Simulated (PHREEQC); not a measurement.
# Spent oxide etchant

A solution holds 0.00026 mol/kgw NH4HF2, 1.9e-05 mol/kgw (NH4)2SiF6, 1.9e-05 mol/kgw HBF4 and 2.3e-05 mol/kgw HCl, at 25 °C. Closed to the air; pH follows from the charge balance.

Computed with PHREEQC (ion-association model, phreeqc.dat).

Question: Give the saturation index SI = log(IAP/K) of Chalcedony (SiO2), Quartz (SiO2), SiO2(a) (SiO2), before anything precipitates. Which could form?

Answer: Chalcedony -1.17; Quartz -0.74; SiO2(a) -2.01. All of them are undersaturated. (pH 3.62.)

SiF6-2 is the database's only silicon fluoride. Real BF4- forms and hydrolyses slowly; the run takes it at equilibrium.
